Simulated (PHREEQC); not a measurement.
Part of a PHREEQC output (ion-association model, wateq4f.dat) (species under 1e-09 mol/kgw left out):

```
Initial solution 1.

-----------------------------Solution composition------------------------------

	Elements           Molality       Moles

	Na                1.180e-01   1.180e-01
	S(6)              2.200e-04   2.200e-04
	Se(6)             5.900e-02   5.900e-02

----------------------------Description of solution----------------------------

                                       pH  =   3.736      Charge balance
                                       pe  =   4.000
                        Activity of water  =   0.997
                 Ionic strength (mol/kgw)  =   1.772e-01
                       Mass of water (kg)  =   1.000e+00
                 Total alkalinity (eq/kg)  =  -4.400e-04
                       Temperature (°C)  =  25.00
                  Electrical balance (eq)  =   5.146e-12
 Percent error, 100*(Cat-|An|)/(Cat+|An|)  =   0.00
                               Iterations  =   7
                                  Total H  = 1.110129e+02
                                  Total O  = 5.574310e+01

----------------------------Distribution of species----------------------------

                                               Log       Log       Log    mole V
   Species          Molality    Activity  Molality  Activity     Gamma  cm³/mol

   H+              2.290e-04   1.837e-04    -3.640    -3.736    -0.096      0.00
   H2O             5.551e+01   9.970e-01     1.744    -0.001     0.000     18.07
Na            1.180e-01
   Na+             1.180e-01   8.847e-02    -0.928    -1.053    -0.125     (0)
   NaSO4-          3.333e-05   2.511e-05    -4.477    -4.600    -0.123     (0)
S(6)          2.200e-04
   SO4-2           1.853e-04   5.663e-05    -3.732    -4.247    -0.515     (0)
   NaSO4-          3.333e-05   2.511e-05    -4.477    -4.600    -0.123     (0)
   HSO4-           1.372e-06   1.012e-06    -5.863    -5.995    -0.132     (0)
Se(6)         5.900e-02
   SeO4-2          5.879e-02   1.877e-02    -1.231    -1.727    -0.496     (0)
   HSeO4-          2.097e-04   1.576e-04    -3.678    -3.802    -0.124     (0)

------------------------------Saturation indices-------------------------------

  Phase               SI** log IAP   log K(298 K,   1 atm)

  H2(g)           -15.47    -18.62   -3.15  H2
  H2O(g)           -1.51     -0.00    1.51  H2O
  Mirabilite       -5.25     -6.37   -1.11  Na2SO4:10H2O
  O2(g)           -52.25    -55.14   -2.89  O2
  Thenardite       -6.17     -6.35   -0.18  Na2SO4

**For a gas, SI = log10(fugacity). Fugacity = pressure * phi / 1 atm.
  For ideal gases, phi = 1.
```

Q: What share of the S does its main species hold, and what mean charge does dissolved S carry?

A: SO4-2 holds 84 % of the S; over all its species the charge per S is -1.84.

Precipitation was switched off in this run. Rows of some solids may be left out of the saturation table. The pe isn't typed and stays at its default of 4, so the indices of metals, sulfur and redox gases mean little.
